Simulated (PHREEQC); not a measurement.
Part of a PHREEQC output (ion-association model, phreeqc.dat) (species under 1e-09 mol/kgw left out):

```
Initial solution 1.

-----------------------------Solution composition------------------------------

	Elements           Molality       Moles

	Cu(2)             2.100e-02   2.100e-02
	S(6)              2.100e-02   2.100e-02

----------------------------Description of solution----------------------------

                                       pH  =   4.291      Charge balance
                                       pe  =   4.000
    Specific Conductance (µS/cm,  75°C)  = 5987
                        Density (g/cm³)  =   0.97810
                               Volume (L)  =   1.02582
                        Activity of water  =   0.999
                 Ionic strength (mol/kgw)  =   5.075e-02
                       Mass of water (kg)  =   1.000e+00
                 Total alkalinity (eq/kg)  =   2.238e-13
                       Temperature (°C)  =  75.00
                  Electrical balance (eq)  =  -2.685e-10
 Percent error, 100*(Cat-|An|)/(Cat+|An|)  =  -0.00
                               Iterations  =   7
                                  Total H  = 1.110128e+02
                                  Total O  = 5.559040e+01

----------------------------Distribution of species----------------------------

                                               Log       Log       Log    mole V
   Species          Molality    Activity  Molality  Activity     Gamma  cm³/mol

   H+              6.095e-05   5.122e-05    -4.215    -4.291    -0.076      0.00
   OH-             5.047e-09   4.005e-09    -8.297    -8.397    -0.100     -4.08
   H2O             5.551e+01   9.994e-01     1.744    -0.000     0.000     18.48
Cu(2)         2.100e-02
   Cu+2            1.259e-02   5.631e-03    -1.900    -2.249    -0.349    -27.31
   CuSO4           8.230e-03   8.327e-03    -2.085    -2.080     0.005     16.71
   Cu2(OH)2+2      8.913e-05   3.709e-05    -4.050    -4.431    -0.381     (0)
   CuOH+           1.376e-06   1.099e-06    -5.862    -5.959    -0.098     (0)
   Cu(OH)2         4.428e-08   4.480e-08    -7.354    -7.349     0.005     (0)
S(6)          2.100e-02
   SO4-2           1.265e-02   5.388e-03    -1.898    -2.269    -0.371     16.51
   CuSO4           8.230e-03   8.327e-03    -2.085    -2.080     0.005     16.71
   HSO4-           1.188e-04   9.540e-05    -3.925    -4.020    -0.095     41.62

------------------------------Saturation indices-------------------------------

  Phase               SI** log IAP   log K(348 K,   1 atm)

  H2(g)           -16.78    -19.92   -3.13  H2
  H2O(g)           -0.42     -0.00    0.42  H2O
  O2(g)           -35.63    -38.73   -3.10  O2

**For a gas, SI = log10(fugacity). Fugacity = pressure * phi / 1 atm.
  For ideal gases, phi = 1.
```

Question: What share of the S does its main species hold, and what mean charge does dissolved S carry?

Answer: SO4-2 holds 60 % of the S; over all its species the charge per S is -1.21.

No solid was allowed to form. Away from 25 °C the constants follow the database's enthalpies or fits; those with neither stay at their 25 °C values. Rows of some solids may be left out of the saturation table. The pe isn't typed and stays at its default of 4, so the indices of metals, sulfur and redox gases mean little. Solids whose constants lack an enthalpy keep their 25 °C log K in the table.
